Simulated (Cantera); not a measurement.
A Cantera script and what it prints.

```python
import numpy as np
import cantera as ct

gas_names = """
    C CH CH2 CH3 CH2OH CH3O CH4 CH3OH CN CO CO2 COOH C2 C2H CHCO,ketyl C2H2,acetylene C2H2,vinylidene
    CH2CO,ketene C2H3,vinyl CH3CN CH3CO,acetyl C2H4 C2H4O,ethylen CH3CHO,ethanal CH3COOH (HCOOH)2 C2H5
    C2H6 CH3OCH3 C2H5OH CCN CNC C2N2 C2O C3 C3H3,propargyl C3H4,allene C3H4,propyne C3H4,cyclo-
    C3H5,allyl C3H6,propylene C3H6,cyclo- C3H6O C3H7,n-propyl C3H7,i-propyl C3H8 C3H8O,1propanol
    C3H8O,2propanol C3O2 C4 C4H2 C4H4,1,3-cyclo- C4H6,butadiene C4H6,2-butyne C4H6,cyclo- C4H8,1-butene
    C4H8,cis2-buten C4H8,tr2-butene C4H8,isobutene C4H8,cyclo- (CH3COOH)2 C4H9,n-butyl C4H9,i-butyl
    C4H9,s-butyl C4H9,t-butyl C4H10,isobutane C4H10,n-butane C4N2 C5 C5H6,1,3cyclo- C5H8,cyclo-
    C5H10,1-pentene C5H10,cyclo- C5H11,pentyl C5H11,t-pentyl C5H12,n-pentane C5H12,i-pentane
    CH3C(CH3)2CH3 C6H2 C6H5,phenyl C6H5O,phenoxy C6H6 C6H5OH,phenol C6H10,cyclo- C6H12,1-hexene
    C6H12,cyclo- C6H13,n-hexyl C7H7,benzyl C7H8 C7H8O,cresol C7H14,1-heptene C7H15,n-heptyl
    C7H16,n-heptane C8H8,styrene C8H10,ethylbenz C8H16,1-octene C8H17,n-octyl C8H18,isooctane
    C8H18,n-octane C9H19,n-nonyl C10H8,naphthale C10H21,n-decyl C12H9,o-bipheny C12H10,bipheny Fe FeC5O5
    FeO Fe(OH)2 H HCN HCO HCCN HNC HNCO HNO HNO2 HNO3 HO2 H2 HCHO,formaldehy HCOOH H2O H2O2 N NCO NH NH2
    NH3 NH2OH NO NO2 NO3 N2 N2H2 N2H4 N2O O OH O2 O3
""".split()
cond_names = """
    C(gr) C6H6(L) C7H8(L) C8H18(L),n-octa Fe(a) Fe(c) Fe(d) Fe(L) FeC5O5(L) FeO(s) FeO(L) Fe(OH)2(s)
    Fe(OH)3(s) Fe2O3(s) Fe3O4(s) H2O(s) H2O(L)
""".split()


def load(file, names, dense=False):
    # The tables refer to 1 bar. Condensed volumes are neglected.
    table = {s.name: s for s in ct.Species.list_from_file(file)}
    out = []
    for n in names:
        d = dict(table[n].input_data)
        d["thermo"] = dict(d["thermo"], **{"reference-pressure": 1e5})
        if dense:
            d["equation-of-state"] = {"model": "constant-volume", "density": "1e6 g/cm^3"}
        out.append(ct.Species.from_dict(d))
    return out


gas = ct.Solution(thermo="ideal-gas", species=load("nasa_gas.yaml", gas_names))
cond = {s.name: ct.Solution(thermo="fixed-stoichiometry", species=[s], name=s.name)
        for s in load("nasa_condensed.yaml", cond_names, dense=True)}
atoms = {
    'Fe': {'Fe': 1},
    'NH3': {'N': 1, 'H': 3},
    'CO': {'C': 1, 'O': 1},
}
top_T = {'C(gr)': 4500, 'Fe2O3(s)': 1830, 'Fe3O4(s)': 1870}  # K; cautious upper limits of use, not melting points


def equilibrate(T, P, feed):
    n = {}
    for name, mol in feed.items():
        for a, k in atoms[name].items():
            n[a] = n.get(a, 0.0) + k * mol
    gas.TPX = T, P, n
    mass = sum(n.values()) * gas.mean_molecular_weight
    gas.equilibrate("TP")
    valid = [c for c in cond.values() if c.min_temp <= T <= top_T.get(c.name, c.max_temp)]
    mix = ct.Mixture([(gas, mass / gas.mean_molecular_weight)] + [(c, 0.0) for c in valid])
    mix.T, mix.P = T, P
    mix.equilibrate("TP", solver="gibbs", rtol=1e-10, max_steps=50000)
    return mix


results = []
T = 998  # K
P = 10000  # Pa
for m in [0.99, 1.4, 2, 2.9, 4.1, 5.8, 8.2, 12]:
    feed = {'Fe': 1, 'NH3': m, 'CO': 6.4}  # mol
    mix = equilibrate(T, P, feed)
    results.append((T, P, feed, dict(zip(mix.species_names, mix.species_moles))))
    x = sorted(zip(gas.X, gas.species_names), reverse=True)
    print(f"T = {T:g} K  P = {P:g} Pa  n(NH3) = {m:g} mol  gas = {mix.phase_moles(0):.4g} mol")
    print("   x: " + "  ".join(f"{s} {v:.3e}" for v, s in x if v > 1e-06))
    print("   condensed (mol): " + ("  ".join(f"{mix.phase(i).name} {mix.phase_moles(i):.4g}"
          for i in range(1, mix.n_phases) if mix.phase_moles(i) > 1e-12) or "none"))
```

It prints:

```
T = 998 K  P = 10000 Pa  n(NH3) = 0.99 mol  gas = 8.084 mol
   x: CO 7.244e-01  H2 1.778e-01  N2 6.123e-02  CO2 3.102e-02  H2O 5.260e-03  CH4 3.085e-04  NH3 1.095e-06
   condensed (mol): C(gr) 0.2908  Fe(a) 1
T = 998 K  P = 10000 Pa  n(NH3) = 1.4 mol  gas = 8.911 mol
   x: CO 6.605e-01  H2 2.285e-01  N2 7.856e-02  CO2 2.579e-02  H2O 6.163e-03  CH4 5.093e-04  NH3 1.806e-06
   condensed (mol): C(gr) 0.2802  Fe(a) 1
T = 998 K  P = 10000 Pa  n(NH3) = 2 mol  gas = 10.12 mol
   x: CO 5.852e-01  H2 2.880e-01  N2 9.884e-02  CO2 2.024e-02  H2O 6.883e-03  CH4 8.093e-04  NH3 2.867e-06
   condensed (mol): C(gr) 0.2663  Fe(a) 1
T = 998 K  P = 10000 Pa  n(NH3) = 2.9 mol  gas = 11.92 mol
   x: CO 5.000e-01  H2 3.551e-01  N2 1.216e-01  CO2 1.478e-02  H2O 7.251e-03  CH4 1.230e-03  NH3 4.354e-06  HCN 1.044e-06
   condensed (mol): C(gr) 0.248  Fe(a) 1
T = 998 K  P = 10000 Pa  n(NH3) = 4.1 mol  gas = 14.32 mol
   x: CO 4.189e-01  H2 4.187e-01  N2 1.431e-01  CO2 1.037e-02  H2O 7.163e-03  CH4 1.711e-03  NH3 6.048e-06  HCN 1.230e-06
   condensed (mol): C(gr) 0.2267  Fe(a) 1
T = 998 K  P = 10000 Pa  n(NH3) = 5.8 mol  gas = 17.72 mol
   x: H2 4.798e-01  CO 3.408e-01  N2 1.637e-01  CO2 6.864e-03  H2O 6.677e-03  CH4 2.246e-03  NH3 7.931e-06  HCN 1.408e-06
   condensed (mol): C(gr) 0.2001  Fe(a) 1
T = 998 K  P = 10000 Pa  n(NH3) = 8.2 mol  gas = 22.51 mol
   x: H2 5.350e-01  CO 2.698e-01  N2 1.822e-01  H2O 5.896e-03  CO2 4.304e-03  CH4 2.792e-03  NH3 9.853e-06  HCN 1.569e-06
   condensed (mol): C(gr) 0.1667  Fe(a) 1
T = 998 K  P = 10000 Pa  n(NH3) = 12 mol  gas = 30.08 mol
   x: H2 5.868e-01  CO 2.030e-01  N2 1.995e-01  H2O 4.866e-03  CH4 3.360e-03  CO2 2.437e-03  NH3 1.184e-05  HCN 1.719e-06
   condensed (mol): C(gr) 0.1185  Fe(a) 1
```

Cantera equilibrium calculation (NASA polynomials, part measured and part estimated; ideal gas, pure solids and liquids). Condensed phases not in the tables: cementite and carbon dissolved in iron.
